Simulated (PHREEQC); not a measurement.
A solution holds 0.071 mol/kgw MgCl2, 0.0046 mol/kgw Na2SO4 and 0.063 mol/kgw MgSO4, at 60 °C. Closed to the air; pH follows from the charge balance.

All values are PHREEQC results (ion-association model, wateq4f.dat), not measurements.

| quantity | before | after |
|---|---|---|
| pH | 6.04 | 5.66 |
| MgSO4 (mol/kgw) | 0.0502 | 0.0569 |
| SO4-2 (mol/kgw) | 0.0172 | 0.0106 |
| NaSO4- (mol/kgw) | 0.000225 | 8.66e-5 |
| SI of Epsomite (MgSO4:7H2O) | -2.09 | -1.99 |
| SI of Brucite (Mg(OH)2) | -4.28 | -4.45 |

Q: Name the change that produced these shifts.
(A) diluted 100-fold with water
(B) MgSO4 replaced by KHSO4 at the same molality
(C) MgCl2 from 0.071 to 0.355 mol/kgw
(D) Na2SO4 from 0.0046 to 0.00506 mol/kgw

A: C, MgCl2 from 0.071 to 0.355 mol/kgw

This is a speciation only: nothing precipitates in the calculation. The ionic strength passes 0.7 mol/kgw, the rough limit of the ion-association models, in after. Away from 25 °C the constants follow the database's enthalpies or fits; those with neither stay at their 25 °C values.
